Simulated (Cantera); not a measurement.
Cantera with NASA thermochemical tables; ideal gases at 1 bar, condensed phases pure. Values are per mole of reaction as written; species without (g) are pure solids or liquids, kept so even where they would boil at 1 bar. NbO: taken at fixed stoichiometry.

2 NO(g) + Nb → N₂O(g) + NbO, with ΔH° = -520.6 kJ and ΔS° = -191.9 J/K at 300 K.

Question: How far is the shortcut ΔG° ≈ ΔH°(300 K) − T·ΔS°(300 K) from the full temperature-dependent value at 2175, 2225, 2275, 2325, 2375, 2425 K?

Answer: 
```tsv
T (K)	shortcut (kJ)	full (kJ)	difference (kJ)	difference in log10 K	condensed phases
2175	-103.2	-118.1	14.9	-0.36	Nb(s), NbO(s)
2225	-93.6	-109.9	16.3	-0.38	Nb(s), NbO(l)
2275	-84.0	-103.1	19.1	-0.44	Nb(s), NbO(l)
2325	-74.4	-96.2	21.9	-0.49	Nb(s), NbO(l)
2375	-64.8	-89.4	24.7	-0.54	Nb(s), NbO(l)
2425	-55.2	-82.7	27.5	-0.59	Nb(s), NbO(l)
```
The shortcut ignores heat capacities and the phase changes listed.
